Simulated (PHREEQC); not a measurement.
PHREEQC input (ion-association model, phreeqc.dat):

```
SOLUTION 1
  temp 25
  units mol/kgw
  pH 7 charge
  S(6) 0.052
  K 0.104
  F 0.037
  Na 0.037
  C(4) 1 CO2(g) -3.4
END
```

Output (species under 1e-10 mol/kgw left out):

```
Initial solution 1.

-----------------------------Solution composition------------------------------

	Elements           Molality       Moles

	C(4)              3.226e-05   3.226e-05  Equilibrium with CO2(g)
	F                 3.700e-02   3.700e-02
	K                 1.040e-01   1.040e-01
	Na                3.700e-02   3.700e-02
	S(6)              5.200e-02   5.200e-02

----------------------------Description of solution----------------------------

                                       pH  =   6.379      Charge balance
                                       pe  =   4.000
    Specific Conductance (µS/cm,  25°C)  = 13099
                        Density (g/cm³)  =   1.00581
                               Volume (L)  =   1.00478
                        Activity of water  =   0.996
                 Ionic strength (mol/kgw)  =   1.717e-01
                       Mass of water (kg)  =   1.000e+00
                 Total alkalinity (eq/kg)  =  -7.676e-18
                       Total CO2 (mol/kg)  =   3.226e-05
                       Temperature (°C)  =  25.00
                  Electrical balance (eq)  =   0.000e+00
 Percent error, 100*(Cat-|An|)/(Cat+|An|)  =   0.00
                               Iterations  =  15
                                  Total H  = 1.110125e+02
                                  Total O  = 5.571430e+01

----------------------------Distribution of species----------------------------

                                               Log       Log       Log    mole V
   Species          Molality    Activity  Molality  Activity     Gamma  cm³/mol

   H+              5.197e-07   4.176e-07    -6.284    -6.379    -0.095      0.00
   OH-             3.357e-08   2.414e-08    -7.474    -7.617    -0.143     -3.56
   H2O             5.551e+01   9.963e-01     1.744    -0.002     0.000     18.07
C(4)          3.226e-05
   HCO3-           1.903e-05   1.437e-05    -4.721    -4.842    -0.122     25.44
   CO2             1.302e-05   1.355e-05    -4.885    -4.868     0.017     34.43
   NaHCO3          2.019e-07   2.101e-07    -6.695    -6.678     0.017      1.80
   CO3-2           4.955e-09   1.614e-09    -8.305    -8.792    -0.487     -3.75
   NaCO3-          1.037e-09   7.812e-10    -8.984    -9.107    -0.123      0.13
F             3.700e-02
   F-              3.660e-02   2.632e-02    -1.437    -1.580    -0.143     -0.96
   NaF             3.785e-04   3.938e-04    -3.422    -3.405     0.017      7.26
   HF              1.585e-05   1.649e-05    -4.800    -4.783     0.017     12.50
   HF2-            2.211e-06   1.665e-06    -5.655    -5.778    -0.123     22.42
K             1.040e-01
   K+              9.573e-02   6.926e-02    -1.019    -1.160    -0.141      9.32
   KSO4-           8.268e-03   6.246e-03    -2.083    -2.204    -0.122     34.47
Na            3.700e-02
   Na+             3.441e-02   2.599e-02    -1.463    -1.585    -0.122     -0.97
   NaSO4-          2.213e-03   1.672e-03    -2.655    -2.777    -0.122     17.24
   NaF             3.785e-04   3.938e-04    -3.422    -3.405     0.017      7.26
   NaHCO3          2.019e-07   2.101e-07    -6.695    -6.678     0.017      1.80
   NaCO3-          1.037e-09   7.812e-10    -8.984    -9.107    -0.123      0.13
S(6)          5.200e-02
   SO4-2           4.152e-02   1.283e-02    -1.382    -1.892    -0.510     15.96
   KSO4-           8.268e-03   6.246e-03    -2.083    -2.204    -0.122     34.47
   NaSO4-          2.213e-03   1.672e-03    -2.655    -2.777    -0.122     17.24
   HSO4-           6.920e-07   5.212e-07    -6.160    -6.283    -0.123     40.62

------------------------------Saturation indices-------------------------------

  Phase               SI** log IAP   log K(298 K,   1 atm)

  CO2(g)           -3.40     -4.87   -1.47  CO2	 Pressure   0.0 atm, phi 1.000
  H2(g)           -20.81    -23.91   -3.10  H2
  H2O(g)           -1.50     -0.00    1.50  H2O
  O2(g)           -41.67    -44.57   -2.89  O2

**For a gas, SI = log10(fugacity). Fugacity = pressure * phi / 1 atm.
  For ideal gases, phi = 1.
```

This is a speciation only: nothing precipitates in the calculation. Species that the database lacks are ignored. Rows of some solids may be left out of the saturation table. The pe isn't typed and stays at its default of 4, so the indices of metals, sulfur and redox gases mean little.
